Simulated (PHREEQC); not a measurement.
NH3 is added in steps, without added water, to 1 kg of water holding 11 mmol/kgw HF, 3 mmol/kgw NH4F, 0.24 mmol/kgw (NH4)2SiF6 and 140 mmol/kgw HCl, at 25 °C. Oxygen alone is held at its pressure in air (log pO2 = -0.68). CO2 from the air is kept out. Nothing may precipitate in this run.

Base run: PHREEQC, ion-association model, phreeqc.dat. Each further column changes one thing. The table gives HF (mol/kgw).

```tsv
NH3 added (mol)	base	(NH4)2SiF6 replaced by NH4HF2 at the same molality	HF from 0.011 to 0.0121 mol/kgw	HCl left out	solids may form
0	0.0139	0.0143	0.0150	0.00923	0.0139
0.05	0.0138	0.0143	0.0149	4.16e-9	0.0138
0.1	0.0135	0.0140	0.0146	1.81e-9	0.0135
0.15	0.000891	0.00109	0.00184	…	0.000891
0.2	2.04e-8	1.87e-8	2.25e-8	…	2.04e-8
0.25	9.99e-9	9.26e-9	1.09e-8	6.77e-10	9.99e-9
0.3	6.62e-9	6.15e-9	7.18e-9	5.62e-10	6.62e-9
0.35	4.95e-9	…	5.36e-9	4.81e-10	4.95e-9
0.4	3.95e-9	3.68e-9	4.27e-9	4.20e-10	3.95e-9
```

### Question
Fill in the missing entries.

### Answer

- 0.15, HCl left out: 1.16e-9
- 0.2, HCl left out: 8.53e-10
- 0.35, (NH4)2SiF6 replaced by NH4HF2 at the same molality: 4.60e-9

In at least one series the solution becomes supersaturated in solids that the run did not let form, among them Quartz. SiF6-2 is the database's only silicon fluoride.  Solids allowed in the column 'solids may form': Quartz.
